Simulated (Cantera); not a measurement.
Cantera run:

```python
import numpy as np
import cantera as ct

gas_names = """
    NF3 N2 BF3
""".split()
cond_names = """
    B(b) B(L)
""".split()


# ... load() reads the species with a 1 bar reference pressure and builds the phases ...
species = {s.name: s for s in load("nasa_gas.yaml", gas_names) + load("nasa_condensed.yaml", cond_names)}
# Each term lists the table entries of one substance; the one whose range holds T is used.
reactions = {
    '2 NF3(g) + 2 B = N2(g) + 2 BF3(g)':
        [(-2, ['NF3']), (-2, ['B(b)', 'B(L)']), (1, ['N2']), (2, ['BF3'])],
}


def pick(names, T):
    return next(species[n] for n in names if species[n].thermo.min_temp <= T <= species[n].thermo.max_temp)


results = []
for label, terms in reactions.items():
    print(label)
    print("     T/K   dH/kJ  dS/(J/K)   dG/kJ   log10 K")
    for T in [300, 1123, 1173, 1223, 1273, 1323, 1373, 1423, 1473, 1523, 1573, 1623]:
        used = [(nu, pick(names, T)) for nu, names in terms]
        dH = sum(nu * s.thermo.h(T) for nu, s in used) / 1e6
        dS = sum(nu * s.thermo.s(T) for nu, s in used) / 1e3
        dG = dH - T * dS / 1e3
        logK = -dG * 1e6 / (ct.gas_constant * T * np.log(10))
        results.append((label, T, dH, dS, dG, logK, [s.name for _, s in used]))
        print(f"{T:8g} {dH:8.1f} {dS:8.1f} {dG:8.1f} {logK:8.2f}")
```

Output:

```
2 NF3(g) + 2 B = N2(g) + 2 BF3(g)
     T/K   dH/kJ  dS/(J/K)   dG/kJ   log10 K
     300  -2007.9    167.1  -2058.0   358.32
    1123  -2025.2    142.8  -2185.5   101.65
    1173  -2026.5    141.6  -2192.6    97.64
    1223  -2027.9    140.4  -2199.6    93.95
    1273  -2029.3    139.3  -2206.6    90.54
    1323  -2030.7    138.2  -2213.6    87.39
    1373  -2032.1    137.2  -2220.5    84.47
    1423  -2033.5    136.2  -2227.3    81.76
    1473  -2035.0    135.2  -2234.1    79.22
    1523  -2036.4    134.2  -2240.8    76.85
    1573  -2037.9    133.2  -2247.5    74.63
    1623  -2039.4    132.3  -2254.1    72.55
```

Source: NASA polynomial tables (part measured, part estimated), evaluated in Cantera. Condensed species are held in their standard states even where they would react or evaporate.
